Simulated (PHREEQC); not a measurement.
PHREEQC input (ion-association model, phreeqc.dat):

```
SOLUTION 1
  temp 25
  pressure 300
  units mol/kgw
  pH 7 charge
  C(4) 0.077
  K 0.134
  N(5) 0.0201
  Al 0.0067
END
```

Output:

```
Initial solution 1.

-----------------------------Solution composition------------------------------

	Elements           Molality       Moles

	Al                6.700e-03   6.700e-03
	C(4)              7.700e-02   7.700e-02
	K                 1.340e-01   1.340e-01
	N(5)              2.010e-02   2.010e-02

----------------------------Description of solution----------------------------

                                       pH  =   9.638      Charge balance
                                       pe  =   4.000
    Specific Conductance (µS/cm,  25°C)  = 13617
                        Density (g/cm³)  =   1.01896
                               Volume (L)  =   0.99296
                        Activity of water  =   0.996
                 Ionic strength (mol/kgw)  =   1.641e-01
                       Mass of water (kg)  =   1.000e+00
                 Total alkalinity (eq/kg)  =   1.340e-01
                       Total CO2 (mol/kg)  =   7.700e-02
                       Temperature (°C)  =  25.00
                           Pressure (atm)  = 300.00
                  Electrical balance (eq)  =   5.689e-17
 Percent error, 100*(Cat-|An|)/(Cat+|An|)  =   0.00
                               Iterations  =   8
                                  Total H  = 1.110862e+02
                                  Total O  = 5.582438e+01

----------------------------Distribution of species----------------------------

                                               Log       Log       Log    mole V
   Species          Molality    Activity  Molality  Activity     Gamma  cm³/mol

   OH-             7.747e-05   5.625e-05    -4.111    -4.250    -0.139     -2.58
   H+              2.847e-10   2.300e-10    -9.546    -9.638    -0.093      0.00
   H2O             5.551e+01   9.960e-01     1.744    -0.002     0.000     17.83
Al            6.700e-03
   Al(OH)4-        6.700e-03   4.996e-03    -2.174    -2.301    -0.127     (0)
   Al(OH)3         4.740e-07   4.922e-07    -6.324    -6.308     0.016     (0)
   Al(OH)2+        8.151e-10   6.204e-10    -9.089    -9.207    -0.119     (0)
   AlOH+2          5.893e-14   1.978e-14   -13.230   -13.704    -0.474    -24.29
   Al+3            2.955e-18   4.327e-19   -17.530   -18.364    -0.834    -37.15
C(4)          7.700e-02
   HCO3-           4.685e-02   3.566e-02    -1.329    -1.448    -0.119     25.66
   CO3-2           3.014e-02   1.011e-02    -1.521    -1.995    -0.474     -1.34
   CO2             1.290e-05   1.340e-05    -4.889    -4.873     0.016     34.29
   (CO2)2          3.172e-12   3.294e-12   -11.499   -11.482     0.016     68.59
H(0)          5.092e-31
   H2              2.546e-31   2.644e-31   -30.594   -30.578     0.016     28.48
K             1.340e-01
   K+              1.340e-01   9.785e-02    -0.873    -1.009    -0.137     10.20
N(5)          2.010e-02
   NO3-            2.010e-02   1.437e-02    -1.697    -1.842    -0.146     29.48
O(0)          6.088e-32
   O2              3.044e-32   3.161e-32   -31.517   -31.500     0.016     29.99

------------------------------Saturation indices-------------------------------

  Phase               SI** log IAP   log K(298 K, 300 atm)

  Al(OH)3(a)       -0.17     10.55   10.71  Al(OH)3
  CO2(g)           -3.22     -4.87   -1.65  CO2
  Gibbsite          2.35     10.55    8.19  Al(OH)3
  H2(g)           -27.33    -30.58   -3.25  H2
  H2O(g)           -1.41     -0.00    1.41  H2O
  O2(g)           -28.45    -31.50   -3.05  O2

**For a gas, SI = log10(fugacity). Fugacity = pressure * phi / 1 atm.
  For ideal gases, phi = 1.
```

This is a speciation only: nothing precipitates in the calculation. The solution is supersaturated, for example in Gibbsite (slow to form), so a real one may precipitate; this is no full list. Complexes and solids missing from the database can't appear. Under pressure, the constants of complexes without a molar volume in the database are unreliable. Rows of some solids may be left out of the saturation table. The pe isn't typed and stays at its default of 4, so the indices of metals, sulfur and redox gases mean little. The printed conductance leaves out ions that have no diffusion coefficient in the database. Solids without a molar volume get a wrong pressure term in the table.
